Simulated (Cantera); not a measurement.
Input: 1 mol SiCl4, 120 mol H2, 0.048 mol C2H4.

Cantera equilibrium calculation (NASA polynomials, part measured and part estimated; ideal gas, pure solids and liquids). Candidate condensed phases: C, C6H6, C7H8, C8H18, Si, SiC; 109 gas species. Mutual solubility and eutectic melting of coexisting phases are not modelled. The tables' values for SiCl3 are old estimates. Equilibrium is a limit: real reactors are often held back by kinetics, nucleation or transport.

Stable condensed phases, one row left out:

```
T in K \ P in Pa
            100    200    400    790   1600   3200   6300  13000  25000  50000 100000
   2575       A      A      A      A      A      A      A      A      A      A      A
   2475       A      A      A      A      A      A      A      A      A      A      A
   2375       A      A      A      A      A      A      A      A      A      B      C
   2275       A      A      A      A      A      A      A      D      C      C      C
   2175       A      A      A      A      A      D      D      C      C      C      C
   2075       A      A      D      D      D      C      C      C      C      C      C
   1975       D      D      D      C      C      C      C      C      C      C      C
   1875       D      D      C      C      C      C      C      C      C      C      C
   1675       C      C      C      C      C      C      C      C      C      C      C
```

A: gas only; B: Si; C: Si + SiC; D: SiC.

Q: Give the row for 1775 K.

A: 100: Si + SiC; 200: Si + SiC; 400: Si + SiC; 790: Si + SiC; 1600: Si + SiC; 3200: Si + SiC; 6300: Si + SiC; 13000: Si + SiC; 25000: Si + SiC; 50000: Si + SiC; 100000: Si + SiC.
